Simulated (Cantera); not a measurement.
Equilibrium for silicon oxide and oxynitride deposition: SiH4 + NO + N2 + O3

Charge: 1 mol SiH4, 0.14 mol NO, 8.5 mol N2, a varied amount of O3, equilibrated at 260 Pa.

Cantera equilibrium calculation (NASA polynomials, part measured and part estimated; ideal gas, pure solids and liquids). Candidate condensed phases: H2O, Si, SiO2, Si2N2O, Si3N4; 35 gas species. Mutual solubility and eutectic melting of coexisting phases are not modelled. The tables hold silica as quartz up to 1696 K and as liquid above; real silica turns to tridymite and cristobalite and melts near 1996 K. Rates play no part.

Stable condensed phases:

```
T in K \ n(O3) in mol
         0.29 0.35 0.42  0.5 0.61 0.73 0.88  1.1  1.3  1.5  1.8  2.2
   2073     A    A    A    A    B    B    B    B    B    B    B    B
   1998     A    A    A    B    B    B    B    B    B    B    B    B
   1923     A    B    B    B    B    B    B    B    B    B    B    B
   1848     A    B    B    B    B    B    B    B    B    B    B    B
   1773     A    B    B    B    B    B    B    B    B    B    B    B
   1698     B    B    B    B    B    B    B    B    B    B    B    B
   1623     B    B    B    B    B    B    B    B    B    B    B    B
   1548     C    C    C    C    B    B    B    B    B    B    B    B
   1473     C    C    C    C    B    B    B    B    B    B    B    B
```

A: gas only; B: SiO2; C: SiO2 + Si2N2O.
